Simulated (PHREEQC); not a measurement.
PHREEQC input (ion-association model, phreeqc.dat):

```
SOLUTION 1
  temp 25
  units mol/kgw
  pH 7 charge
  F 0.3944
  N(-3) 0.19
  Si 0.0024
  B 0.00038
  Cl 0.081
END
```

Output (species under 1e-12 mol/kgw left out):

```
Initial solution 1.

-----------------------------Solution composition------------------------------

	Elements           Molality       Moles

	B                 3.800e-04   3.800e-04
	Cl                8.100e-02   8.100e-02
	F                 3.944e-01   3.944e-01
	N(-3)             1.900e-01   1.900e-01
	Si                2.400e-03   2.400e-03

----------------------------Description of solution----------------------------

                                       pH  =   2.433      Charge balance
                                       pe  =   4.000
    Specific Conductance (µS/cm,  25°C)  = 19857
                        Density (g/cm³)  =   1.00227
                               Volume (L)  =   1.01185
                        Activity of water  =   0.990
                 Ionic strength (mol/kgw)  =   1.970e-01
                       Mass of water (kg)  =   1.000e+00
                 Total alkalinity (eq/kg)  =  -2.854e-01
                       Temperature (°C)  =  25.00
                  Electrical balance (eq)  =   1.199e-12
 Percent error, 100*(Cat-|An|)/(Cat+|An|)  =   0.00
                               Iterations  =  11
                                  Total H  = 1.120471e+02
                                  Total O  = 5.550622e+01

----------------------------Distribution of species----------------------------

                                               Log       Log       Log    mole V
   Species          Molality    Activity  Molality  Activity     Gamma  cm³/mol

   H+              4.618e-03   3.686e-03    -2.336    -2.433    -0.098      0.00
   OH-             3.837e-12   2.717e-12   -11.416   -11.566    -0.150     -3.50
   H2O             5.551e+01   9.897e-01     1.744    -0.005     0.000     18.07
B             3.800e-04
   BF4-            3.794e-04   2.834e-04    -3.421    -3.548    -0.127     (0)
   BF3OH-          5.989e-07   4.474e-07    -6.223    -6.349    -0.127     (0)
   BF2(OH)2-       3.513e-09   2.624e-09    -8.454    -8.581    -0.127     (0)
   H3BO3           9.057e-12   9.477e-12   -11.043   -11.023     0.020     39.23
Cl            8.100e-02
   Cl-             8.100e-02   5.805e-02    -1.092    -1.236    -0.145     18.45
F             3.944e-01
   HF              2.206e-01   2.308e-01    -0.656    -0.637     0.020     12.50
   F-              5.895e-02   4.175e-02    -1.229    -1.379    -0.150     -0.93
   HF2-            4.948e-02   3.697e-02    -1.306    -1.432    -0.127     22.45
   SiF6-2          2.400e-03   7.186e-04    -2.620    -3.144    -0.524     44.13
   BF4-            3.794e-04   2.834e-04    -3.421    -3.548    -0.127     (0)
   BF3OH-          5.989e-07   4.474e-07    -6.223    -6.349    -0.127     (0)
   BF2(OH)2-       3.513e-09   2.624e-09    -8.454    -8.581    -0.127     (0)
N(-3)         1.900e-01
   NH4+            1.900e-01   1.297e-01    -0.721    -0.887    -0.166     18.25
   NH3             1.916e-08   2.005e-08    -7.718    -7.698     0.020     24.42
Si            2.400e-03
   SiF6-2          2.400e-03   7.186e-04    -2.620    -3.144    -0.524     44.13

------------------------------Saturation indices-------------------------------

  Phase               SI** log IAP   log K(298 K,   1 atm)

  Chalcedony      -11.77    -15.32   -3.55  SiO2
  H2(g)           -12.92    -16.02   -3.10  H2
  H2O(g)           -1.51     -0.00    1.50  H2O
  NH3(g)           -9.49     -7.70    1.80  NH3
  O2(g)           -57.46    -60.36   -2.89  O2
  Quartz          -11.34    -15.32   -3.98  SiO2
  SiO2(a)         -12.61    -15.32   -2.71  SiO2

**For a gas, SI = log10(fugacity). Fugacity = pressure * phi / 1 atm.
  For ideal gases, phi = 1.
```

No solid was allowed to form. Species that the database lacks are ignored. SiF6-2 is the database's only silicon fluoride. Real BF4- forms and hydrolyses slowly; the run takes it at equilibrium. Rows of some solids may be left out of the saturation table. The pe isn't typed and stays at its default of 4, so the indices of metals, sulfur and redox gases mean little. The printed conductance leaves out ions that have no diffusion coefficient in the database.
